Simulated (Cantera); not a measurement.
Input: 1 mol CH₃Cl, 2.9 mol HCl, held at 873.15 K and 1.33 mbar.

Method: chemical equilibrium by Gibbs-energy minimisation in Cantera with the NASA 1993 tables (ideal gas, pure condensed phases). Candidate condensed phases: C, C₆H₆, C₇H₈, C₈H₁₈; 91 gas species. Kinetics and transport are ignored.

Base state: HCl 0.796, H₂ 0.204, CH₄ 2.49e-5 (mole fractions); condensed: C(graphite).

**Question.** What changes in the equilibrium state with this change: CH₃Cl replaced by CHF₃?

**Answer.** 
```
species            before     after
----------------  -------  --------
HCl                 0.796     0.542
HF                      0     0.323
CF₄                     0    0.0845
H₂                  0.204     <1e-9
Cl₂                 <1e-9    0.0497
CClF₃                   0   0.00133
Cl                2.25e-9  0.000271
C(graphite), mol    1.000     0.612
```
Condensed phases not in the tables: fluorocarbon polymer. Gases not in the tables: C₂F₆ and larger saturated fluorocarbons.

**Question.** What changes in the equilibrium state with this change: CH₃Cl replaced by c-C₄F₈?

**Answer.** 
| species | before | after |
|---|---|---|
| HCl | 0.796 | 0.354 |
| CF₄ | 0 | 0.331 |
| HF | 0 | 0.208 |
| H₂ | 0.204 | <1e-9 |
| Cl₂ | <1e-9 | 0.101 |
| CClF₃ | 0 | 0.00530 |
| Cl | 2.25e-9 | 0.000387 |
| CCl₂F₂ | 0 | 0.000131 |
| C(graphite), mol | 1.000 | 2.26 |
The feed counts by its element totals alone. Condensed phases not in the tables: fluorocarbon polymer. Gases not in the tables: C₂F₆ and larger saturated fluorocarbons.
